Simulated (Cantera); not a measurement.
Cantera run:

```python
import numpy as np
import cantera as ct

gas_names = [...]  # 151 gases of nasa_gas.yaml made of C, H, N, O, Si
cond_names = """
    C(gr) C6H6(L) C7H8(L) C8H18(L),n-octa H2O(s) H2O(L) Si(cr) Si(L) SiC(b) SiO2(Lqz) SiO2(hqz) SiO2(L)
    Si2N2O(s) Si3N4(a)
""".split()


# ... load() reads the species with a 1 bar reference pressure and builds the phases ...
atoms = {
    'SiC': {'Si': 1, 'C': 1},
    'H2O': {'H': 2, 'O': 1},
    'N2': {'N': 2},
}
top_T = {'C(gr)': 4500, 'SiC(b)': 3050, 'Si2N2O(s)': 2100, 'Si3N4(a)': 2400}  # K; cautious upper limits of use, not melting points


# ... equilibrate(T, P, feed) seeds the gas with the atoms and calls Mixture.equilibrate('TP', solver="vcs", rtol=1e-11, max_steps=5000) ...
results = []
feed = {'SiC': 1, 'H2O': 0.031, 'N2': 88}  # mol
for P in [0.1, 1.5, 22, 320, 4600, 68000, 1000000]:
    for T in [1400, 1450, 1500, 1550, 1600, 1650, 1700, 1750, 1800, 1850, 1900, 1950, 2000]:
        mix = equilibrate(T, P, feed)
        results.append((T, P, feed, dict(zip(mix.species_names, mix.species_moles))))

for T, P, feed, n in results:
    print(f"{T:7g} {P:10.4g}  " + (" + ".join(c for c in cond_names if n.get(c, 0) > 1e-12) or "gas only"))
```

Result:

```
   1400        0.1  SiC(b)
   1450        0.1  SiC(b)
   1500        0.1  SiC(b)
   1550        0.1  SiC(b)
   1600        0.1  C(gr) + SiC(b)
   1650        0.1  C(gr) + SiC(b)
   1700        0.1  C(gr) + SiC(b)
   1750        0.1  C(gr)
   1800        0.1  C(gr)
   1850        0.1  C(gr)
   1900        0.1  C(gr)
   1950        0.1  C(gr)
   2000        0.1  C(gr)
   1400        1.5  SiC(b)
   1450        1.5  SiC(b)
   1500        1.5  SiC(b)
   1550        1.5  SiC(b)
   1600        1.5  SiC(b)
   1650        1.5  SiC(b)
   1700        1.5  C(gr) + SiC(b)
   1750        1.5  C(gr) + SiC(b)
   1800        1.5  C(gr) + SiC(b)
   1850        1.5  C(gr)
   1900        1.5  C(gr)
   1950        1.5  C(gr)
   2000        1.5  C(gr)
   1400         22  SiC(b) + Si2N2O(s)
   1450         22  SiC(b)
   1500         22  SiC(b)
   1550         22  SiC(b)
   1600         22  SiC(b)
   1650         22  SiC(b)
   1700         22  SiC(b)
   1750         22  SiC(b)
   1800         22  SiC(b)
   1850         22  C(gr) + SiC(b)
   1900         22  C(gr) + SiC(b)
   1950         22  C(gr) + SiC(b)
   2000         22  C(gr)
   1400        320  SiC(b) + Si2N2O(s)
   1450        320  SiC(b) + Si2N2O(s) + Si3N4(a)
   1500        320  SiC(b) + Si3N4(a)
   1550        320  SiC(b) + Si3N4(a)
   1600        320  SiC(b)
   1650        320  SiC(b)
   1700        320  SiC(b)
   1750        320  SiC(b)
   1800        320  SiC(b)
   1850        320  SiC(b)
   1900        320  SiC(b)
   1950        320  SiC(b)
   2000        320  C(gr) + SiC(b)
   1400       4600  C(gr) + Si2N2O(s) + Si3N4(a)
   1450       4600  C(gr) + Si2N2O(s) + Si3N4(a)
   1500       4600  SiC(b) + Si3N4(a)
   1550       4600  SiC(b) + Si3N4(a)
   1600       4600  SiC(b) + Si3N4(a)
   1650       4600  SiC(b) + Si3N4(a)
   1700       4600  SiC(b) + Si3N4(a)
   1750       4600  SiC(b) + Si3N4(a)
   1800       4600  SiC(b)
   1850       4600  SiC(b)
   1900       4600  SiC(b)
   1950       4600  SiC(b)
   2000       4600  SiC(b)
   1400    6.8e+04  C(gr) + Si2N2O(s) + Si3N4(a)
   1450    6.8e+04  C(gr) + Si2N2O(s) + Si3N4(a)
   1500    6.8e+04  C(gr) + Si2N2O(s) + Si3N4(a)
   1550    6.8e+04  C(gr) + Si2N2O(s) + Si3N4(a)
   1600    6.8e+04  C(gr) + Si3N4(a)
   1650    6.8e+04  C(gr) + Si3N4(a)
   1700    6.8e+04  SiC(b) + Si3N4(a)
   1750    6.8e+04  SiC(b) + Si3N4(a)
   1800    6.8e+04  SiC(b) + Si3N4(a)
   1850    6.8e+04  SiC(b) + Si3N4(a)
   1900    6.8e+04  SiC(b) + Si3N4(a)
   1950    6.8e+04  SiC(b) + Si3N4(a)
   2000    6.8e+04  SiC(b) + Si3N4(a)
   1400      1e+06  C(gr) + Si2N2O(s) + Si3N4(a)
   1450      1e+06  C(gr) + Si2N2O(s) + Si3N4(a)
   1500      1e+06  C(gr) + Si2N2O(s) + Si3N4(a)
   1550      1e+06  C(gr) + Si2N2O(s) + Si3N4(a)
   1600      1e+06  C(gr) + Si2N2O(s) + Si3N4(a)
   1650      1e+06  C(gr) + Si2N2O(s) + Si3N4(a)
   1700      1e+06  C(gr) + Si3N4(a)
   1750      1e+06  C(gr) + Si3N4(a)
   1800      1e+06  C(gr) + Si3N4(a)
   1850      1e+06  C(gr) + Si3N4(a)
   1900      1e+06  C(gr) + Si3N4(a)
   1950      1e+06  C(gr) + Si3N4(a)
   2000      1e+06  SiC(b) + Si3N4(a)
```

These are equilibrium values from Cantera (NASA tables, ideal gas, pure condensed phases), not measurements of a reactor. N2 is the only nitrogen source here; it is nearly inert below about 1500 K, so the nitride shown seldom forms there in practice. Mutual solubility and eutectic melting of coexisting phases are not modelled.
